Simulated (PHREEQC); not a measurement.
Consider water at 35 °C with 17 mmol/kgw KH2PO4, 0.37 mmol/kgw HNO3 and 0.13 mmol/kgw H4SiO4. It is in equilibrium with CO2 at log p = -3.4 (atm). Otherwise closed; pH follows from the charge balance.

Computed with PHREEQC (ion-association model, wateq4f.dat).

Question: Give the saturation index SI = log(IAP/K) of SiO2(a) (SiO2), Quartz (SiO2), before anything precipitates. Which could form?

Answer: SiO2(a) -1.25; Quartz -0.05. All of them are undersaturated. (pH 3.96.)

H3PO4, which wateq4f.dat lacks, is added to it with the constant of phreeqc.dat.
